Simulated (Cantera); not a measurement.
Input: 1 mol Ti(OiPr)4, 0.4 mol H2O, 43 mol N2, 6.6 mol CH4, equilibrated at 1823.15 K.

Method: chemical equilibrium by Gibbs-energy minimisation in Cantera with the NASA 1993 tables (ideal gas, pure condensed phases). Candidate condensed phases: C, C6H6, C7H8, C8H18, H2O, Ti, TiC, TiN, TiO, TiO2, Ti2O3, Ti3O5, Ti4O7; 139 gas species. The feed counts by its element totals alone. TiN, TiC: taken at fixed stoichiometry. Condensed phases not in the tables: solid solutions among these carbides, nitrides and lower oxides. Kinetics and transport are ignored.

x: gas mole fraction; n: condensed amount in mol.

```json
[
 {"P (Pa)": "10", "x N2": "0.564", "x H2": "0.349", "x CO": "0.0579", "x H": "0.0256", "x HCN": "0.00305", "x HNC": "0.000122", "x CH4": "?", "n C(graphite)": "12.9", "n TiC(s)": "1.000", "n TiN(s)": "0"},
 {"P (Pa)": "32", "x N2": "0.568", "x H2": "0.356", "x CO": "0.0582", "x H": "0.0145", "x HCN": "0.00309", "x HNC": "0.000123", "x CH4": "?", "n C(graphite)": "12.9", "n TiC(s)": "1.000", "n TiN(s)": "0"},
 {"P (Pa)": "100", "x N2": "0.569", "x H2": "0.361", "x CO": "0.0584", "x H": "0.00824", "x HCN": "0.00311", "x HNC": "0.000124", "x CH4": "?", "n C(graphite)": "12.9", "n TiC(s)": "1.000", "n TiN(s)": "0"},
 {"P (Pa)": "320", "x N2": "0.570", "x H2": "0.363", "x CO": "0.0585", "x H": "0.00462", "x HCN": "0.00312", "x HNC": "0.000125", "x CH4": "?", "n C(graphite)": "12.9", "n TiC(s)": "1.00", "n TiN(s)": "0"},
 {"P (Pa)": "1000", "x N2": "0.571", "x H2": "0.365", "x CO": "0.0586", "x H": "0.00262", "x HCN": "0.00313", "x HNC": "0.000125", "x CH4": "?", "n C(graphite)": "12.9", "n TiC(s)": "1.00", "n TiN(s)": "0"},
 {"P (Pa)": "3200", "x N2": "0.571", "x H2": "0.365", "x CO": "0.0586", "x H": "0.00147", "x HCN": "0.00314", "x HNC": "0.000125", "x CH4": "?", "n C(graphite)": "12.9", "n TiC(s)": "1.00", "n TiN(s)": "0"},
 {"P (Pa)": "10000", "x N2": "0.571", "x H2": "0.366", "x CO": "0.0586", "x H": "0.000830", "x HCN": "0.00314", "x HNC": "0.000125", "x CH4": "?", "n C(graphite)": "12.9", "n TiC(s)": "1.00", "n TiN(s)": "0"},
 {"P (Pa)": "32000", "x N2": "0.572", "x H2": "0.366", "x CO": "0.0587", "x H": "0.000464", "x HCN": "0.00314", "x HNC": "0.000125", "x CH4": "?", "n C(graphite)": "12.9", "n TiC(s)": "1.00", "n TiN(s)": "0"},
 {"P (Pa)": "100000", "x N2": "0.569", "x H2": "0.368", "x CO": "0.0591", "x H": "0.000263", "x HCN": "0.00314", "x HNC": "0.000126", "x CH4": "?", "n C(graphite)": "13.9", "n TiC(s)": "0", "n TiN(s)": "1.00"}
]
```

**Question.** Some entries are withheld; supply them.

**Answer.** 
- 10, x CH4: 8.68e-9
- 32, x CH4: 2.90e-8
- 100, x CH4: 9.28e-8
- 320, x CH4: 3.01e-7
- 1000, x CH4: 9.48e-7
- 3200, x CH4: 3.05e-6
- 10000, x CH4: 9.54e-6
- 32000, x CH4: 3.06e-5
- 100000, x CH4: 9.68e-5
